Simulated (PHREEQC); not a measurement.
PHREEQC input (ion-association model, wateq4f.dat):

```
SOLUTION 1
  temp 25
  units mmol/kgw
  pH 7 charge
  Rb 49
  N(5) 96
  Fe(3) 32
END
```

Output (species under 1e-10 mol/kgw left out):

```
Initial solution 1.

-----------------------------Solution composition------------------------------

	Elements           Molality       Moles

	Fe(3)             3.200e-02   3.200e-02
	N(5)              9.600e-02   9.600e-02
	Rb                4.900e-02   4.900e-02

----------------------------Description of solution----------------------------

                                       pH  =   4.810      Charge balance
                                       pe  =   4.000
                        Activity of water  =   0.997
                 Ionic strength (mol/kgw)  =   1.653e-01
                       Mass of water (kg)  =   1.000e+00
                 Total alkalinity (eq/kg)  =  -1.500e-02
                       Temperature (°C)  =  25.00
                  Electrical balance (eq)  =  -7.584e-13
 Percent error, 100*(Cat-|An|)/(Cat+|An|)  =  -0.00
                               Iterations  =  15
                                  Total H  = 1.110615e+02
                                  Total O  = 5.584324e+01

----------------------------Distribution of species----------------------------

                                               Log       Log       Log    mole V
   Species          Molality    Activity  Molality  Activity     Gamma  cm³/mol

   H+              1.924e-05   1.549e-05    -4.716    -4.810    -0.094      0.00
   OH-             8.924e-10   6.445e-10    -9.049    -9.191    -0.141     (0)
   H2O             5.551e+01   9.972e-01     1.744    -0.001     0.000     18.07
Fe(3)         3.200e-02
   Fe(OH)2+        1.028e-02   7.792e-03    -1.988    -2.108    -0.120     (0)
   Fe3(OH)4+5      6.617e-03   5.854e-06    -2.179    -5.233    -3.053     (0)
   FeOH+2          1.149e-03   3.655e-04    -2.940    -3.437    -0.497     (0)
   Fe2(OH)2+4      3.235e-04   3.596e-06    -3.490    -5.444    -1.954     (0)
   Fe(OH)3         6.222e-05   6.463e-05    -4.206    -4.190     0.017     (0)
   Fe+3            6.189e-06   8.793e-07    -5.208    -6.056    -0.848     (0)
   Fe(OH)4-        5.008e-09   3.795e-09    -8.300    -8.421    -0.120     (0)
N(5)          9.600e-02
   NO3-            9.600e-02   6.827e-02    -1.018    -1.166    -0.148     (0)
Rb            4.900e-02
   Rb+             4.900e-02   3.699e-02    -1.310    -1.432    -0.122     (0)

------------------------------Saturation indices-------------------------------

  Phase               SI** log IAP   log K(298 K,   1 atm)

  Fe(OH)3(a)        3.48      8.37    4.89  Fe(OH)3
  Goethite          9.37      8.37   -1.00  FeOOH
  H2(g)           -17.62    -20.77   -3.15  H2
  H2O(g)           -1.51     -0.00    1.51  H2O
  Hematite         20.75     16.74   -4.01  Fe2O3
  Maghemite        10.36     16.74    6.39  Fe2O3
  O2(g)           -47.95    -50.84   -2.89  O2

**For a gas, SI = log10(fugacity). Fugacity = pressure * phi / 1 atm.
  For ideal gases, phi = 1.
```

Precipitation was switched off in this run. The solution is supersaturated, for example in Fe(OH)3(a), Hematite (slow to form), so a real one may precipitate; this is no full list. Rows of some solids may be left out of the saturation table. The pe isn't typed and stays at its default of 4, so the indices of metals, sulfur and redox gases mean little.
